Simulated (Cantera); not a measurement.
Input (Python, Cantera):

```python
import numpy as np
import cantera as ct

gas = ct.Solution("gri30.yaml")


def delay(T, t_max=10):
    gas.TPX = T, 1000000, {'CH3OH': 1, 'O2': 3, 'N2': 11.3}
    reactor = ct.IdealGasConstPressureReactor(gas, clone=False)
    net = ct.ReactorNet([reactor])
    net.rtol, net.atol = 1e-8, 1e-16
    while net.time < t_max:
        t_old, T_old = net.time, reactor.T
        net.step()
        if reactor.T > T + 400:  # ignition: a rise of 400 K
            return t_old + (T + 400 - T_old) / (reactor.T - T_old) * (net.time - t_old)
    return np.nan


taus = []
for T in [1125, 1200, 1275, 1350, 1425]:
    taus.append(delay(T))
    print(f"T0 = {T:6g} K   tau = {taus[-1]:.4e} s")

# d ln(tau) / d ln(k), from doubling and halving each rate constant
T, sens = 1425, []
for i in range(gas.n_reactions):
    gas.set_multiplier(2.0, i)
    up = delay(T)
    gas.set_multiplier(0.5, i)
    down = delay(T)
    gas.set_multiplier(1.0, i)
    sens.append((np.log(up / down) / np.log(4.0), gas.reaction(i).equation))
sens.sort(key=lambda x: -abs(x[0]))
print(f"sensitivities at {T} K")
for s, eq in sens[:10]:
    print(f"{s:8.3f}  {eq}")
```

Output:

```
T0 =   1125 K   tau = 6.6905e-03 s
T0 =   1200 K   tau = 1.7402e-03 s
T0 =   1275 K   tau = 5.4066e-04 s
T0 =   1350 K   tau = 1.9717e-04 s
T0 =   1425 K   tau = 8.3012e-05 s
sensitivities at 1425 K
  -0.274  2 OH (+M) <=> H2O2 (+M)
  -0.227  CH2O + HO2 <=> H2O2 + HCO
  -0.190  H + O2 <=> O + OH
  -0.165  CH3 + OH (+M) <=> CH3OH (+M)
  -0.145  CH2(S) + H2O (+M) <=> CH3OH (+M)
  -0.143  CH3OH + OH <=> CH3O + H2O
   0.117  CH3OH + H <=> CH2OH + H2
   0.075  H2O2 + OH <=> H2O + HO2
  -0.072  CH2O + H (+M) <=> CH3O (+M)
   0.070  CH3O + O2 <=> CH2O + HO2
```

Computed with Cantera and GRI-Mech 3.0 (53 species, 325 reactions). GRI-Mech 3.0 was tuned for natural gas; its chemistry of methanol as a main component is partial and can be far from experiment.
